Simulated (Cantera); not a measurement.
A closed system holds: 1 mol TiN, 0.76 mol O2, 1.5 mol H2, at 800 °C.

Cantera equilibrium calculation (NASA polynomials, part measured and part estimated; ideal gas, pure solids and liquids). Candidate condensed phases: H2O, Ti, TiN, TiO, TiO2, Ti2O3, Ti3O5, Ti4O7; 27 gas species. Mutual solubility and eutectic melting of coexisting phases are not modelled. TiN: taken at fixed stoichiometry. Condensed phases not in the tables: Magnéli phases beyond Ti4O7. Equilibrium is a limit: real reactors are often held back by kinetics, nucleation or transport.

x: gas mole fraction; n: condensed amount in mol.

```
P (Pa)   x H2   x N2     x H2O       x NH3  n TiN(s)  n Ti3O5(s)  n Ti4O7(s)  n TiO2(rutile)
------  -----  -----  --------  ----------  --------  ----------  ----------  --------------
1       0.767  0.233   9.65e-6  (withheld)    0.0880       0.304           0               0
3.60    0.767  0.233   1.42e-5  (withheld)    0.0880       0.304           0               0
13      0.775  0.225   2.08e-5  (withheld)     0.131           0       0.217               0
46      0.775  0.225   2.98e-5  (withheld)     0.131           0       0.217               0
170     0.775  0.225   4.34e-5  (withheld)     0.131           0       0.217               0
600     0.775  0.225   6.22e-5  (withheld)     0.131           0       0.217               0
2200    0.775  0.224   9.01e-5  (withheld)     0.132           0       0.217               0
7700    0.775  0.224  0.000129  (withheld)     0.132           0       0.217               0
28000   0.798  0.202  0.000185  (withheld)     0.240           0           0           0.760
100000  0.798  0.202  0.000254  (withheld)     0.240           0           0           0.760
```

Task: What belongs in the gaps?

Result: 
- 1, x NH3: 1.20e-9
- 3.60, x NH3: 4.32e-9
- 13, x NH3: 1.56e-8
- 46, x NH3: 5.51e-8
- 170, x NH3: 2.04e-7
- 600, x NH3: 7.19e-7
- 2200, x NH3: 2.64e-6
- 7700, x NH3: 9.22e-6
- 28000, x NH3: 3.32e-5
- 100000, x NH3: 0.000119
